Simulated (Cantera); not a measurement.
Input: 1 mol CH₄, 0.07 mol NH₃, 1.7 mol N₂, held at 13.0 bar.

Method: chemical equilibrium by Gibbs-energy minimisation in Cantera with the NASA 1993 tables (ideal gas, pure condensed phases). Candidate condensed phases: C, C₆H₆, C₇H₈, C₈H₁₈; 92 gas species. Kinetics and transport are ignored. All values below are at 1898 K.

Base state: H₂ 0.542, N₂ 0.450, HCN 0.00477, CH₄ 0.00216, HNC 0.000223, C₂H₂ (acetylene) 0.000204, H 0.000160, NH₃ 8.38e-5 (mole fractions); condensed: C(graphite).

What changes in the equilibrium state with this change: CH₄ replaced by acetone?


```json
[
 {"species": "H₂", "before": "0.542", "after": "0.526"},
 {"species": "N₂", "before": "0.450", "after": "0.296"},
 {"species": "CO", "before": "0", "after": "0.171"},
 {"species": "H₂O", "before": "0", "after": "0.000211"},
 {"species": "CO₂", "before": "0", "after": "1.64e-5"},
 {"species": "NH₃", "before": "8.38e-5", "after": "6.49e-5"},
 {"species": "C(graphite), mol", "before": "0.971", "after": "1.96"}
]
```
The feed counts by its element totals alone. Further candidate phases: H₂O.
